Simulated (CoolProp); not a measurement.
Model: reference Helmholtz-energy equation of state, Akasaka 2012, in CoolProp.

For CF3OCH3 (HFE-143m), give the phase and the density (kg/m³), cv (kJ/(kg K)), Joule-Thomson coefficient (K/MPa), isothermal compressibility (1/MPa) at -28.15 °C and 3.99 bar.


- -28.15 °C and 3.99 bar: liquid; density 1250, cv 0.920, Joule-Thomson coefficient -0.285, isothermal compressibility 0.00218
